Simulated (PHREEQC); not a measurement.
Part of a PHREEQC output (ion-association model, phreeqc.dat) (species under 1e-09 mol/kgw left out):

```
Initial solution 1.

-----------------------------Solution composition------------------------------

	Elements           Molality       Moles

	Ba                3.600e-03   3.600e-03
	Br                2.400e-01   2.400e-01
	Zn                1.200e-01   1.200e-01

----------------------------Description of solution----------------------------

                                       pH  =   7.899      Charge balance
                                       pe  =   4.000
    Specific Conductance (µS/cm,  25°C)  = 20321
                        Density (g/cm³)  =   1.02136
                               Volume (L)  =   1.00614
                        Activity of water  =   0.994
                 Ionic strength (mol/kgw)  =   3.552e-01
                       Mass of water (kg)  =   1.000e+00
                 Total alkalinity (eq/kg)  =   7.200e-03
                       Temperature (°C)  =  25.00
                  Electrical balance (eq)  =   1.621e-10
 Percent error, 100*(Cat-|An|)/(Cat+|An|)  =   0.00
                               Iterations  =  12
                                  Total H  = 1.110196e+02
                                  Total O  = 5.551342e+01

----------------------------Distribution of species----------------------------

                                               Log       Log       Log    mole V
   Species          Molality    Activity  Molality  Activity     Gamma  cm³/mol

   OH-             1.206e-06   7.963e-07    -5.919    -6.099    -0.180     -3.19
   H+              1.628e-08   1.263e-08    -7.788    -7.899    -0.110      0.00
   H2O             5.551e+01   9.938e-01     1.744    -0.003     0.000     18.07
Ba            3.600e-03
   Ba+2            3.600e-03   8.487e-04    -2.444    -3.071    -0.628    -11.43
   BaOH+           3.223e-09   2.263e-09    -8.492    -8.645    -0.154     (0)
Br            2.400e-01
   Br-             2.384e-01   1.534e-01    -0.623    -0.814    -0.191     25.05
   ZnBr+           1.518e-03   1.110e-03    -2.819    -2.955    -0.136     (0)
   ZnBr2           6.243e-05   6.775e-05    -4.205    -4.169     0.036     (0)
Zn            1.200e-01
   Zn+2            1.132e-01   2.751e-02    -0.946    -1.561    -0.614    -24.31
   ZnOH+           3.246e-03   2.373e-03    -2.489    -2.625    -0.136     (0)
   Zn(OH)2         1.975e-03   2.143e-03    -2.704    -2.669     0.036     (0)
   ZnBr+           1.518e-03   1.110e-03    -2.819    -2.955    -0.136     (0)
   ZnBr2           6.243e-05   6.775e-05    -4.205    -4.169     0.036     (0)
   Zn(OH)3-        7.296e-07   5.333e-07    -6.137    -6.273    -0.136     (0)

------------------------------Saturation indices-------------------------------

  Phase               SI** log IAP   log K(298 K,   1 atm)

  H2(g)           -23.85    -26.95   -3.10  H2
  H2O(g)           -1.51     -0.00    1.50  H2O
  O2(g)           -35.60    -38.49   -2.89  O2
  Zn(OH)2(e)        2.73     14.23   11.50  Zn(OH)2

**For a gas, SI = log10(fugacity). Fugacity = pressure * phi / 1 atm.
  For ideal gases, phi = 1.
```

Task: What share of the Zn does its main species hold, and what mean charge does dissolved Zn carry?

Result: Zn+2 holds 94 % of the Zn; over all its species the charge per Zn is 1.93.

No solid was allowed to form. The solution is supersaturated, for example in Zn(OH)2(e), so a real one may precipitate; this is no full list. Complexes and solids missing from the database can't appear. Rows of some solids may be left out of the saturation table. The pe isn't typed and stays at its default of 4, so the indices of metals, sulfur and redox gases mean little.
